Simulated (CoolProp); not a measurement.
Computed with CoolProp (reference Helmholtz-energy equation of state, Akasaka 2012).

For CF3OCH3 (HFE-143m), give the phase and the Z, Joule-Thomson coefficient (K/MPa) at 79.65 °C and 890 kPa.


- 79.65 °C and 890 kPa: gas; Z 0.874, Joule-Thomson coefficient 14.8
